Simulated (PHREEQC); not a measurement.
PHREEQC input (Pitzer model, pitzer.dat):

```
SOLUTION 1
  temp 10
  units mmol/kgw
  pH 7 charge
  C(4) 34
  K 34
  B 0.132
  Na 0.066
END
```

Output (species under 1e-08 mol/kgw left out):

```
Initial solution 1.

-----------------------------Solution composition------------------------------

	Elements           Molality       Moles

	B                 1.320e-04   1.320e-04
	C(4)              3.400e-02   3.400e-02
	K                 3.400e-02   3.400e-02
	Na                6.600e-05   6.600e-05

----------------------------Description of solution----------------------------

                                       pH  =   8.348      Charge balance
                                       pe  =   4.000
    Specific Conductance (µS/cm,  10°C)  = 2444
                        Density (g/cm³)  =   1.00202
                               Volume (L)  =   1.00138
                        Activity of water  =   0.999
                 Ionic strength (mol/kgw)  =   3.447e-02
                       Mass of water (kg)  =   1.000e+00
                 Total alkalinity (eq/kg)  =   3.407e-02
                       Total CO2 (mol/kg)  =   3.400e-02
                       Temperature (°C)  =  10.00
                  Electrical balance (eq)  =   7.812e-16
 Percent error, 100*(Cat-|An|)/(Cat+|An|)  =   0.00
                               Iterations  =  11
                         Gamma iterations  =   3
                      Osmotic coefficient  =   0.94751
                         Density of water  =   0.99970
                                  Total H  = 1.110461e+02
                                  Total O  = 5.560828e+01

----------------------------Distribution of species----------------------------

                                                    MacInnes  MacInnes
                                MacInnes       Log       Log       Log    mole V
   Species          Molality    Activity  Molality  Activity     Gamma  cm³/mol

   OH-             7.706e-07   6.549e-07    -6.113    -6.184    -0.071     -4.85
   H2O             5.551e+01   9.988e-01     1.744    -0.001     0.000     18.02
B             1.320e-04
   B(OH)3          1.146e-04   1.135e-04    -3.941    -3.945    -0.004     37.81
   B(OH)4-         1.743e-05   1.457e-05    -4.759    -4.836    -0.078     (0)
C(4)          3.400e-02
   HCO3-           3.324e-02   2.791e-02    -1.478    -1.554    -0.076     23.38
   CO3-2           4.023e-04   1.975e-04    -3.395    -3.704    -0.309     -5.58
   CO2             3.545e-04   3.557e-04    -3.450    -3.449     0.002     33.66
K             3.400e-02
   K+              3.400e-02   2.864e-02    -1.469    -1.543    -0.075      8.51
Na            6.600e-05
   Na+             6.600e-05   6.403e-05    -4.180    -4.194    -0.013     -2.25

------------------------------Saturation indices-------------------------------

  Phase               SI** log IAP   log K(283 K,   1 atm)

  Borax           -19.94     -7.47   12.46  Na2(B4O5(OH)4):8H2O
  Boric_acid,s     -3.92     -3.95   -0.03  B(OH)3
  CO2(g)           -2.18     -3.45   -1.27  CO2
  H2O(g)           -1.91     -0.00    1.91  H2O
  K2B4O7:4H2O     -16.08     -2.17   13.91  K2B4O7:4H2O
  Kalicinite       -3.66    -13.60   -9.94  KHCO3
  KB5O8:4H2O      -17.59    -12.92    4.67  KB5O8:4H2O
  NaB5O8:5H2O     -21.46    -15.57    5.89  NaB5O8:5H2O
  NaBO2:4H2O       -9.36      0.21    9.57  NaBO2:4H2O
  Nahcolite        -5.50    -16.25  -10.74  NaHCO3
  Natron          -11.27    -12.10   -0.82  Na2CO3:10H2O
  Trona           -16.95    -28.34  -11.38  Na3H(CO3)2:2H2O

**For a gas, SI = log10(fugacity). Fugacity = pressure * phi / 1 atm.
  For ideal gases, phi = 1.
```

No solid was allowed to form. Complexes and solids missing from the database can't appear. Constants without temperature data keep their 25 °C values here. Rows of some solids may be left out of the saturation table. The pe isn't typed and stays at its default of 4, so the indices of metals, sulfur and redox gases mean little. Solids whose constants lack an enthalpy keep their 25 °C log K in the table.
